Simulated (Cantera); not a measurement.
An isothermal, constant-pressure homogeneous reactor starts with C2H4 : O2 : N2 = 0.015 : 0.034 : 1 (molar parts), at 1523 K and 220000 Pa. Integrator tolerance rtol = 1e-08.

Computed with Cantera and GRI-Mech 3.0 (53 species, 325 reactions). GRI-Mech 3.0 was tuned for natural gas; its chemistry of ethylene as a main component is partial and can be far from experiment. The temperature is held fixed by assumption; the heat of reaction is taken as removed at once.

**Question.** What does this change do: O2 0.034 to 0.011 parts?

**Answer.** 
```tsv
quantity	before	after
x(C2H4) at 40.0 s	<1e-12 (gas-phase equilibrium <1e-12)	4.85e-5 (gas-phase equilibrium 2.54e-6)
x(O2) at 40.0 s	2.59e-11 (gas-phase equilibrium 2.58e-11)	<1e-12 (gas-phase equilibrium <1e-12)
x(CH2) at 40.0 s	<1e-12 (gas-phase equilibrium <1e-12)	1.80e-10 (gas-phase equilibrium 1.41e-11)
x(H2) at 40.0 s	0.00721 (gas-phase equilibrium 0.00721)	0.0206 (gas-phase equilibrium 0.0246)
x(C2H) at 40.0 s	<1e-12 (gas-phase equilibrium <1e-12)	1.13e-9 (gas-phase equilibrium 4.53e-11)
```
GRI-Mech 3.0 stops at C3 and has no aromatics, soot or wall deposition, so with more carbon than oxygen in the feed, carbon stays in small species such as C2H2 where larger ones or solid carbon would form.
